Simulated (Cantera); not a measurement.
What does this Cantera script print?

```python
import numpy as np
import cantera as ct

gas_names = """
    TiO CL TiCL4 O3 CL2
""".split()
cond_names = """
    TiCL3(s) Ti2O3(a) Ti2O3(b) Ti2O3(L) TiO2(ru) TiO2(L) Ti4O7(s) Ti4O7(L) TiCL2(s)
""".split()


# ... load() reads the species with a 1 bar reference pressure and builds the phases ...
species = {s.name: s for s in load("nasa_gas.yaml", gas_names) + load("nasa_condensed.yaml", cond_names)}
# Each term lists the table entries of one substance; the one whose range holds T is used.
reactions = {
    '3 TiO(g) + 3 Cl(g) = TiCl3 + Ti2O3':
        [(-3, ['TiO']), (-3, ['CL']), (1, ['TiCL3(s)']), (1, ['Ti2O3(a)', 'Ti2O3(b)', 'Ti2O3(L)'])],
    '3 TiCl4(g) + 2 O3(g) = 6 Cl2(g) + 3 TiO2':
        [(-3, ['TiCL4']), (-2, ['O3']), (6, ['CL2']), (3, ['TiO2(ru)', 'TiO2(L)'])],
    '3 TiO2 + TiO(g) = Ti4O7':
        [(-3, ['TiO2(ru)', 'TiO2(L)']), (-1, ['TiO']), (1, ['Ti4O7(s)', 'Ti4O7(L)'])],
    'TiCl4(g) = TiCl2 + 2 Cl(g)':
        [(-1, ['TiCL4']), (1, ['TiCL2(s)']), (2, ['CL'])],
}


def pick(names, T):
    return next(species[n] for n in names if species[n].thermo.min_temp <= T <= species[n].thermo.max_temp)


results = []
for label, terms in reactions.items():
    print(label)
    print("     T/K   dH/kJ  dS/(J/K)   dG/kJ   log10 K")
    for T in [300, 375, 400, 425, 450, 475, 500, 525, 550]:
        used = [(nu, pick(names, T)) for nu, names in terms]
        dH = sum(nu * s.thermo.h(T) for nu, s in used) / 1e6
        dS = sum(nu * s.thermo.s(T) for nu, s in used) / 1e3
        dG = dH - T * dS / 1e3
        logK = -dG * 1e6 / (ct.gas_constant * T * np.log(10))
        results.append((label, T, dH, dS, dG, logK, [s.name for _, s in used]))
        print(f"{T:8g} {dH:8.1f} {dS:8.1f} {dG:8.1f} {logK:8.2f}")
```

Result:

```
3 TiO(g) + 3 Cl(g) = TiCl3 + Ti2O3
     T/K   dH/kJ  dS/(J/K)   dG/kJ   log10 K
     300  -2769.6   -978.5  -2476.1   431.11
     375  -2767.0   -970.7  -2403.0   334.71
     400  -2765.9   -967.8  -2378.7   310.62
     425  -2764.6   -964.8  -2354.6   289.38
     450  -2763.1   -961.4  -2330.5   270.51
     475  -2760.4   -955.6  -2306.5   253.64
     500  -2759.0   -952.7  -2282.7   238.46
     525  -2757.6   -949.9  -2258.9   224.74
     550  -2756.1   -947.2  -2235.2   212.27
3 TiCl4(g) + 2 O3(g) = 6 Cl2(g) + 3 TiO2
     T/K   dH/kJ  dS/(J/K)   dG/kJ   log10 K
     300   -828.4    -53.3   -812.4   141.44
     375   -827.8    -51.7   -808.4   112.60
     400   -827.5    -51.0   -807.1   105.40
     425   -827.2    -50.3   -805.9    99.04
     450   -826.9    -49.6   -804.6    93.40
     475   -826.6    -48.8   -803.4    88.35
     500   -826.2    -48.1   -802.2    83.80
     525   -825.9    -47.4   -801.0    79.69
     550   -825.5    -46.7   -799.8    75.96
3 TiO2 + TiO(g) = Ti4O7
     T/K   dH/kJ  dS/(J/K)   dG/kJ   log10 K
     300   -624.7   -185.6   -569.0    99.07
     375   -623.7   -182.6   -555.2    77.33
     400   -623.2   -181.5   -550.6    71.91
     425   -622.8   -180.4   -546.1    67.12
     450   -622.3   -179.3   -541.6    62.87
     475   -621.8   -178.2   -537.2    59.07
     500   -621.3   -177.1   -532.7    55.65
     525   -620.7   -176.0   -528.3    52.56
     550   -620.1   -174.9   -523.9    49.76
TiCl4(g) = TiCl2 + 2 Cl(g)
     T/K   dH/kJ  dS/(J/K)   dG/kJ   log10 K
     300    490.3     62.9    471.5   -82.09
     375    491.7     66.9    466.6   -64.99
     400    492.1     68.0    464.9   -60.71
     425    492.6     69.1    463.2   -56.93
     450    493.0     70.2    461.4   -53.56
     475    493.5     71.2    459.7   -50.55
     500    493.9     72.1    457.9   -47.83
     525    494.4     73.0    456.1   -45.37
     550    494.9     73.9    454.2   -43.14
```

Cantera with NASA thermochemical tables; ideal gases at 1 bar, condensed phases pure. Condensed species are held in their standard states even where they would react or evaporate.
